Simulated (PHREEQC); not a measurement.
## Alkaline etch or developer (model solution)

Solution (25 °C): 0.00039 mol NH3, 0.016 mol K2SiO3 and 0.00015 mol K2CO3 per kg of water. Closed to the air; pH follows from the charge balance.

Model: ion-association model, phreeqc.dat, run in PHREEQC.

Task: Give the saturation index SI = log(IAP/K) of SiO2(a) (SiO2), Chalcedony (SiO2), Quartz (SiO2), before anything precipitates. Which could form?

Result: SiO2(a) -1.45; Chalcedony -0.61; Quartz -0.18. All of them are undersaturated. (pH 12.07.)
